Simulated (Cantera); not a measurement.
Charge: 1 mol C2H5OH, 0.035 mol H2O, 0.21 mol N2, at 2700 K and 1000 Pa.

Method: chemical equilibrium by Gibbs-energy minimisation in Cantera with the NASA 1993 tables (ideal gas, pure condensed phases). Rates play no part.

```json
[
 {"species": "H2", "before": "0.388", "after": "0.636"},
 {"species": "H2O", "before": "1.19e-8", "after": "0.151"},
 {"species": "CO2", "before": "<1e-9", "after": "0.0670"},
 {"species": "H", "before": "0.354", "after": "<1e-9"},
 {"species": "CO", "before": "0.199", "after": "0.0235"},
 {"species": "HCN", "before": "0.0126", "after": "<1e-9"},
 {"species": "CH4", "before": "1.68e-7", "after": "0.0591"},
 {"species": "N2", "before": "0.0326", "after": "0.0627"},
 {"species": "C2H2 (acetylene)", "before": "0.00915", "after": "<1e-9"},
 {"species": "HNC", "before": "0.00183", "after": "<1e-9"},
 {"species": "C2H", "before": "0.000886", "after": "<1e-9"},
 {"species": "C3", "before": "0.000880", "after": "<1e-9"},
 {"species": "CN", "before": "0.000865", "after": "<1e-9"},
 {"species": "C", "before": "0.000212", "after": "<1e-9"},
 {"species": "C(graphite), mol", "before": "0.762", "after": "1.50"}
]
```
Gas species are given as mole fractions.

Q: What was changed between the two runs?
A) pressure from 1000 Pa to 9500 Pa
B) temperature from 2700 K to 675 K
C) temperature from 2700 K to 873.15 K
D) C2H5OH replaced by CH4

A: B, temperature from 2700 K to 675 K
